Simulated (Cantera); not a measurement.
Source: NASA polynomial tables (part measured, part estimated), evaluated in Cantera. Values are per mole of reaction as written; species without (g) are pure solids or liquids, kept so even where they would boil at 1 bar.

Question: Between 750 and 1150 K, where is each reaction favourable under standard conditions?
- 2 K(g) + 2 O(g) + CO(g) → K2CO3

Answer: 
- 2 K(g) + 2 O(g) + CO(g) → K2CO3: ΔG° is -1206 kJ at 750 K and -947 kJ at 1150 K; it stays negative (K > 1). ΔH° is -1676 kJ and ΔS° -635 J/K at 1150 K.
